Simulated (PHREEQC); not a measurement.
PHREEQC input (ion-association model, wateq4f.dat):

```
SOLUTION_MASTER_SPECIES
  An  An-  0  An  62.0  # stands for a non-complexing anion
SOLUTION_SPECIES
  An- = An-
    -log_k 0
    -gamma 3.0 0
PHASES
  Fix_H+
    H+ = H+
    -log_k 0
SOLUTION 1
  temp 25
  units mmol/kgw
  pH 7 charge
  Cl 0.074
  Ba 0.037
  S(6) 0.2
  Cu(2) 0.2
  Na 1
  An 1
END
SELECTED_OUTPUT 1
  -reset false
  -pH true
  -pe true
  -ionic_strength true
  -water true
  -totals Ba Cl Cu Na S Cu(1) Cu(2) S(-2) S(6)
  -molalities Hfo_wOH Hfo_wOH2+ Hfo_wO- Hfo_sOH Hfo_sOH2+ Hfo_sO- Hfo_sOCu+ Hfo_wOCu+ Hfo_wSO4- Hfo_wOHSO4-2
    Hfo_sOHBa+2 Hfo_wOBa+
  -saturation_indices Barite Cu(OH)2 Brochantite Antlerite Atacamite Halite Mirabilite Chalcanthite
USER_PUNCH 1
  -headings sigma psi
  10 PUNCH EDL("sigma", "Hfo"), EDL("psi", "Hfo")
PRINT
  -reset false
USE solution 1
SURFACE 1
  Hfo_wOH 8.31461e-05 600 0.037
  Hfo_sOH 2.07865e-06
EQUILIBRIUM_PHASES 1
  Fix_H+ -3 HAn 10
    -force_equality true
  O2(g) -0.68 10
END
# ... the last block is repeated for the other 16 points of pH, with NaOH or the acid as the point needs
```

Selected output (columns that matter, 17 of 17 rows; pH added in front):

```
pH	mu	Ba	Cu	Na	S	si_Barite	si_Cu(OH)2	si_Brochantite	si_Antlerite	si_Atacamite	si_Halite	si_Mirabilite	si_Chalcanthite	sigma
3	0.002896	3.7e-05	0.00019999	0.001	0.0001601	1.472	-6.4463	-16.512	-11.655	-10.109	-8.7644	-8.8843	-5.113	0.022172
3.38	0.0022818	3.7e-05	0.00019992	0.001	0.00015999	1.5089	-5.677	-14.166	-10.079	-8.9479	-8.759	-8.8508	-5.0756	0.019362
3.75	0.0020314	3.7e-05	0.00019961	0.001	0.00016031	1.5261	-4.9334	-11.919	-8.5753	-7.8295	-8.7566	-8.835	-5.0586	0.01802
4.12	0.0019232	3.7e-05	0.00019868	0.001	0.00016121	1.5358	-4.1936	-9.6914	-7.0878	-6.7193	-8.7555	-8.826	-5.0508	0.017201
4.5	0.0018734	3.7e-05	0.00019686	0.001	0.00016309	1.544	-3.4368	-7.4168	-5.57	-5.5856	-8.755	-8.8178	-5.0464	0.016459
4.88	0.0018404	3.7e-05	0.00019128	0.001	0.00016627	1.5541	-2.6891	-5.1759	-4.0768	-4.47	-8.7546	-8.8075	-5.0487	0.015774
5.25	0.0017924	3.7e-05	0.0001766	0.001	0.00017013	1.5665	-1.9838	-3.0826	-2.6888	-3.4291	-8.7541	-8.7949	-5.0713	0.015686
5.62	0.0017622	3.7e-05	0.00015926	0.001023	0.00017308	1.5758	-1.2909	-1.0417	-1.3408	-2.413	-8.7439	-8.7656	-5.1092	0.016884
6	0.0017539	3.7e-05	0.00014939	0.0010522	0.0001744	1.58	-0.5701	1.0855	0.0656	-1.3515	-8.7316	-8.7369	-5.1442	0.019153
6.38	0.0017396	3.7e-05	0.00014557	0.0010865	0.00017493	1.5828	0.1264	3.1144	1.3979	-0.3383	-8.7175	-8.7062	-5.205	0.021586
6.75	0.0017066	3.7e-05	0.00014454	0.0011635	0.0001756	1.5879	0.6841	4.6098	2.3357	0.4073	-8.6873	-8.6416	-5.3826	0.022912
7.12	0.001666	3.7e-05	0.0001453	0.0012681	0.0001773	1.5961	1.0238	5.2365	2.6227	0.717	-8.6495	-8.5587	-5.7751	0.022121
7.5	0.0016526	3.7e-05	0.00014817	0.001337	0.00018165	1.6078	1.1669	5.0609	2.304	0.6233	-8.6263	-8.5004	-6.3799	0.019459
7.88	0.0016684	3.7e-05	0.00015296	0.0013707	0.00018926	1.6242	1.2148	4.5105	1.7057	0.3391	-8.6157	-8.4612	-7.0741	0.015787
8.25	0.0016887	3.7e-05	0.00015721	0.0013902	0.00019611	1.638	1.2341	3.8626	1.0385	0.0075	-8.6098	-8.4341	-7.7798	0.011632
8.62	0.0017001	3.6999e-05	0.00015925	0.0014004	0.00019909	1.6436	1.2415	3.1585	0.327	-0.3478	-8.6067	-8.4216	-8.5061	0.007659
9	0.0017087	3.6997e-05	0.00016002	0.001409	0.00019983	1.6448	1.2441	2.4102	-0.4239	-0.7227	-8.6042	-8.4149	-9.2621	0.0044292
```

Along this series the solution becomes supersaturated in solids that the run did not let form, among them Barite, Cu(OH)2, Brochantite, Antlerite, Atacamite. The database's constant for dissolved Cu(OH)2 is higher than later reviews accept. The oxide is taken as insoluble; below pH 4 it would dissolve.
